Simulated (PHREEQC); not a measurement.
Part of a PHREEQC output (ion-association model, wateq4f.dat) (species under 1e-09 mol/kgw left out):

```
Initial solution 1.

-----------------------------Solution composition------------------------------

	Elements           Molality       Moles

	Cl                2.100e-03   2.100e-03
	Na                2.270e-03   2.270e-03
	Ni                1.500e-01   1.500e-01
	P                 1.700e-03   1.700e-03
	S(6)              1.500e-01   1.500e-01

----------------------------Description of solution----------------------------

                                       pH  =   3.419      Charge balance
                                       pe  =   4.000
                        Activity of water  =   0.996
                 Ionic strength (mol/kgw)  =   3.045e-01
                       Mass of water (kg)  =   1.000e+00
                 Total alkalinity (eq/kg)  =  -1.530e-03
                       Temperature (°C)  =  25.00
                  Electrical balance (eq)  =   1.494e-09
 Percent error, 100*(Cat-|An|)/(Cat+|An|)  =   0.00
                               Iterations  =   8
                                  Total H  = 1.110174e+02
                                  Total O  = 5.611302e+01

----------------------------Distribution of species----------------------------

                                               Log       Log       Log    mole V
   Species          Molality    Activity  Molality  Activity     Gamma  cm³/mol

   H+              4.870e-04   3.807e-04    -3.312    -3.419    -0.107      0.00
   H2O             5.551e+01   9.961e-01     1.744    -0.002     0.000     18.07
Cl            2.100e-03
   Cl-             1.997e-03   1.358e-03    -2.700    -2.867    -0.168     (0)
   NiCl+           1.018e-04   7.466e-05    -3.992    -4.127    -0.135     (0)
   NiCl2           3.431e-07   3.681e-07    -6.465    -6.434     0.030     (0)
Na            2.270e-03
   Na+             2.076e-03   1.503e-03    -2.683    -2.823    -0.140     (0)
   NaSO4-          1.941e-04   1.399e-04    -3.712    -3.854    -0.142     (0)
Ni            1.500e-01
   Ni+2            7.574e-02   2.189e-02    -1.121    -1.660    -0.539     (0)
   NiSO4           7.389e-02   7.925e-02    -1.131    -1.101     0.030     (0)
   Ni(SO4)2-2      2.735e-04   7.903e-05    -3.563    -4.102    -0.539     (0)
   NiCl+           1.018e-04   7.466e-05    -3.992    -4.127    -0.135     (0)
   NiCl2           3.431e-07   3.681e-07    -6.465    -6.434     0.030     (0)
   NiOH+           1.078e-08   7.906e-09    -7.967    -8.102    -0.135     (0)
P             1.700e-03
   H2PO4-          1.638e-03   1.180e-03    -2.786    -2.928    -0.142     (0)
   H3PO4           6.167e-05   6.615e-05    -4.210    -4.179     0.030     (0)
   HPO4-2          7.498e-07   1.925e-07    -6.125    -6.716    -0.591     (0)
S(6)          1.500e-01
   SO4-2           7.439e-02   1.857e-02    -1.128    -1.731    -0.603     (0)
   NiSO4           7.389e-02   7.925e-02    -1.131    -1.101     0.030     (0)
   HSO4-           9.821e-04   6.873e-04    -3.008    -3.163    -0.155     (0)
   Ni(SO4)2-2      2.735e-04   7.903e-05    -3.563    -4.102    -0.539     (0)
   NaSO4-          1.941e-04   1.399e-04    -3.712    -3.854    -0.142     (0)

------------------------------Saturation indices-------------------------------

  Phase               SI** log IAP   log K(298 K,   1 atm)

  Bunsenite        -7.27      5.18   12.45  NiO
  H2(g)           -14.84    -17.99   -3.15  H2
  H2O(g)           -1.51     -0.00    1.51  H2O
  Halite           -7.27     -5.69    1.58  NaCl
  Mirabilite       -6.28     -7.39   -1.11  Na2SO4:10H2O
  Morenosite       -1.04     -3.40   -2.36  NiSO4:7H2O
  Ni(OH)2          -5.62      5.18   10.80  Ni(OH)2
  Ni3(PO4)2        -4.96    -36.26  -31.30  Ni3(PO4)2
  Ni4(OH)6SO4     -19.86     12.14   32.00  Ni4(OH)6SO4
  O2(g)           -53.51    -56.41   -2.89  O2
  Retgersite       -1.36     -3.40   -2.04  NiSO4:6H2O
  Thenardite       -7.20     -7.38   -0.18  Na2SO4

**For a gas, SI = log10(fugacity). Fugacity = pressure * phi / 1 atm.
  For ideal gases, phi = 1.
```

Question: What share of the Na does its main species hold, and what mean charge does dissolved Na carry?

Answer: Na+ holds 91 % of the Na; over all its species the charge per Na is 0.83.

This is a speciation only: nothing precipitates in the calculation. H3PO4, which wateq4f.dat lacks, is added to it with the constant of phreeqc.dat. The database has no phosphate complexes of Ni. Rows of some solids may be left out of the saturation table. The pe isn't typed and stays at its default of 4, so the indices of metals, sulfur and redox gases mean little.
